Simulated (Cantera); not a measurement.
Feed: 1 mol acetone, 2.1 mol H₂O, 1 mol H₂, at 2898.15 K and 10.0 mbar.

Cantera equilibrium calculation (NASA polynomials, part measured and part estimated; ideal gas, pure solids and liquids). The feed counts by its element totals alone. The numbers say what is thermodynamically allowed, not how fast it happens.

| species | before | after |
|---|---|---|
| H₂ | 0.218 | 0.563 |
| CO | 0.240 | 0.309 |
| H | 0.534 | 0.118 |
| O | 0.00299 | 7.48e-5 |
| O₂ | 1.43e-5 | 4.77e-7 |
| H₂O | 0.00263 | 0.00900 |
| OH | 0.00197 | 0.000576 |
| CO₂ | 0.000402 | 0.000689 |
Gas species are given as mole fractions.

### Question
Which change was made?
A. pressure from 10.0 mbar to 0.530 bar
B. temperature from 2898.15 K to 1798 K
C. H₂O from 2.1 to 0.032 mol
D. acetone replaced by CH₃OH

### Answer
A, pressure from 10.0 mbar to 0.530 bar
